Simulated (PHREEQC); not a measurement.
0.018 mol of Pyrite (FeS2) reacts with 1 kg of water holding 0.00032 mol/kgw KCl and 0.062 mol/kgw NaHCO3 at 25 °C by the database's rate law, with log area 1.8 (m² per mol), exponents 0.67, 0.5 (O2) and -0.11 (H+). Oxygen alone is held at its pressure in air (log pO2 = -0.68). The system is closed to CO2. The run lets Hematite, Halite, Sylvite, Jarosite-K precipitate or redissolve, and no other solid.

Equilibrium calculation in PHREEQC: ion-association model, phreeqc.dat.

```json
[
 {"time (s)": "2000", "pH": "8.07", "dissolved Fe (mol/kgw)": "0", "dissolved S (mol/kgw)": "3.61e-6", "Hematite (mol)": "9.03e-7"},
 {"time (s)": "3170", "pH": "8.07", "dissolved Fe (mol/kgw)": "0", "dissolved S (mol/kgw)": "5.73e-6", "Hematite (mol)": "1.43e-6"},
 {"time (s)": "5020", "pH": "8.07", "dissolved Fe (mol/kgw)": "0", "dissolved S (mol/kgw)": "9.07e-6", "Hematite (mol)": "2.27e-6"},
 {"time (s)": "7960", "pH": "8.07", "dissolved Fe (mol/kgw)": "0", "dissolved S (mol/kgw)": "1.44e-5", "Hematite (mol)": "3.59e-6"},
 {"time (s)": "12600", "pH": "8.06", "dissolved Fe (mol/kgw)": "0", "dissolved S (mol/kgw)": "2.27e-5", "Hematite (mol)": "5.68e-6"},
 {"time (s)": "20000", "pH": "8.06", "dissolved Fe (mol/kgw)": "0", "dissolved S (mol/kgw)": "3.61e-5", "Hematite (mol)": "9.01e-6"},
 {"time (s)": "31700", "pH": "8.05", "dissolved Fe (mol/kgw)": "0", "dissolved S (mol/kgw)": "5.71e-5", "Hematite (mol)": "1.43e-5"},
 {"time (s)": "50200", "pH": "[?]", "dissolved Fe (mol/kgw)": "0", "dissolved S (mol/kgw)": "9.02e-5", "Hematite (mol)": "2.25e-5"},
 {"time (s)": "79600", "pH": "[?]", "dissolved Fe (mol/kgw)": "0", "dissolved S (mol/kgw)": "0.000142", "Hematite (mol)": "3.56e-5"},
 {"time (s)": "126000", "pH": "[?]", "dissolved Fe (mol/kgw)": "0", "dissolved S (mol/kgw)": "0.000224", "Hematite (mol)": "5.60e-5"},
 {"time (s)": "200000", "pH": "7.91", "dissolved Fe (mol/kgw)": "0", "dissolved S (mol/kgw)": "0.000353", "Hematite (mol)": "8.82e-5"},
 {"time (s)": "317000", "pH": "[?]", "dissolved Fe (mol/kgw)": "0", "dissolved S (mol/kgw)": "0.000552", "Hematite (mol)": "0.000138"},
 {"time (s)": "502000", "pH": "[?]", "dissolved Fe (mol/kgw)": "0", "dissolved S (mol/kgw)": "0.000856", "Hematite (mol)": "0.000214"},
 {"time (s)": "796000", "pH": "7.55", "dissolved Fe (mol/kgw)": "0", "dissolved S (mol/kgw)": "0.00132", "Hematite (mol)": "0.000330"},
 {"time (s)": "1260000", "pH": "7.38", "dissolved Fe (mol/kgw)": "0", "dissolved S (mol/kgw)": "0.00202", "Hematite (mol)": "0.000504"},
 {"time (s)": "2000000", "pH": "7.20", "dissolved Fe (mol/kgw)": "0", "dissolved S (mol/kgw)": "0.00306", "Hematite (mol)": "0.000765"}
]
```

Task: What belongs in the gaps?

Result: 
- 50200, pH: 8.03
- 79600, pH: 8.01
- 126000, pH: 7.97
- 317000, pH: 7.82
- 502000, pH: 7.70

Complexes and solids missing from the database can't appear.
